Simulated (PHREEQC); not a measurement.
0.22 g of hydrous ferric oxide (600 m²/g; 0.2 weak and 0.005 strong sites per Fe, Dzombak-Morel constants, diffuse double layer) in 1 kg of water with 0.005 mol/kgw of an inert sodium salt and 7.2e-05 mol/kgw NaF, at 25 °C; the pH is set by adding NaOH or the inert anion's acid. Oxygen is held at 0.21 atm. CO2 from the air is kept out. Precipitation was switched off in this run.

Base run: PHREEQC, ion-association model, wateq4f.dat. Each further column changes one thing. The table gives surface charge σ (C/m²).

```json
[
 {"pH": "3", "base": "0.265", "background salt from 0.005 to 0.0005 mol/kgw": "0.211", "oxide from 0.22 to 1.1 g/kgw": "0.300", "0.0021 mol/kgw NaAsO2 added": "0.074"},
 {"pH": "3.5", "base": "0.212", "background salt from 0.005 to 0.0005 mol/kgw": "0.136", "oxide from 0.22 to 1.1 g/kgw": "0.243", "0.0021 mol/kgw NaAsO2 added": "0.052"},
 {"pH": "4.5", "base": "0.113", "background salt from 0.005 to 0.0005 mol/kgw": "0.053", "oxide from 0.22 to 1.1 g/kgw": "0.130", "0.0021 mol/kgw NaAsO2 added": "0.026"},
 {"pH": "5", "base": "0.077", "background salt from 0.005 to 0.0005 mol/kgw": "0.033", "oxide from 0.22 to 1.1 g/kgw": "0.089", "0.0021 mol/kgw NaAsO2 added": "0.019"},
 {"pH": "5.5", "base": "0.051", "background salt from 0.005 to 0.0005 mol/kgw": "0.020", "oxide from 0.22 to 1.1 g/kgw": "0.058", "0.0021 mol/kgw NaAsO2 added": "0.014"},
 {"pH": "6.5", "base": "0.021", "background salt from 0.005 to 0.0005 mol/kgw": "0.008", "oxide from 0.22 to 1.1 g/kgw": "0.022", "0.0021 mol/kgw NaAsO2 added": "0.007"},
 {"pH": "7", "base": "0.012", "background salt from 0.005 to 0.0005 mol/kgw": "0.004", "oxide from 0.22 to 1.1 g/kgw": "0.012", "0.0021 mol/kgw NaAsO2 added": "0.005"},
 {"pH": "7.5", "base": "0.006", "background salt from 0.005 to 0.0005 mol/kgw": "0.002", "oxide from 0.22 to 1.1 g/kgw": "0.006", "0.0021 mol/kgw NaAsO2 added": "0.002"},
 {"pH": "8.5", "base": "-0.004", "background salt from 0.005 to 0.0005 mol/kgw": "-0.001", "oxide from 0.22 to 1.1 g/kgw": "-0.004", "0.0021 mol/kgw NaAsO2 added": "-0.001"},
 {"pH": "9", "base": "-0.009", "background salt from 0.005 to 0.0005 mol/kgw": "-0.003", "oxide from 0.22 to 1.1 g/kgw": "-0.009", "0.0021 mol/kgw NaAsO2 added": "-0.004"},
 {"pH": "9.5", "base": "-0.018", "background salt from 0.005 to 0.0005 mol/kgw": "-0.007", "oxide from 0.22 to 1.1 g/kgw": "-0.018", "0.0021 mol/kgw NaAsO2 added": "-0.007"},
 {"pH": "10.5", "base": "-0.050", "background salt from 0.005 to 0.0005 mol/kgw": "-0.024", "oxide from 0.22 to 1.1 g/kgw": "-0.051", "0.0021 mol/kgw NaAsO2 added": "-0.027"},
 {"pH": "11", "base": "-0.081", "background salt from 0.005 to 0.0005 mol/kgw": "-0.050", "oxide from 0.22 to 1.1 g/kgw": "-0.082", "0.0021 mol/kgw NaAsO2 added": "-0.054"}
]
```

The oxide is taken as insoluble; below pH 4 it would dissolve.
